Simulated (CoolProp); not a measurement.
The fluid at 488.7 K and 5.3 MPa is throttled through a valve to 0.177 MPa with no heat exchange. The same conditions are run with several fluids, on thermodynamics alone (safety and materials aside).

The numbers come from the reference Helmholtz-energy equation of state of each fluid (diethyl ether: Thol 2014; R113: Marx 1992; dry air: Lemmon 2000; R143a: Lemmon and Jacobsen 2000; n-perfluoropentane: Gao 2022) in CoolProp. Blends and air are pseudo-pure fits.

### Question
Rank diethyl ether, R113, dry air, R143a, n-perfluoropentane by temperature change (K), highest first.

### Answer
dry air (-2.5), R143a (-23.6), n-perfluoropentane (-36.4), diethyl ether (-85.2), R113 (-118.7)

| fluid | final density (kg/m³) |
|---|---|
| diethyl ether | 4.02 |
| R113 | 11.3 |
| dry air | 1.27 |
| R143a | 3.87 |
| n-perfluoropentane | 13.9 |
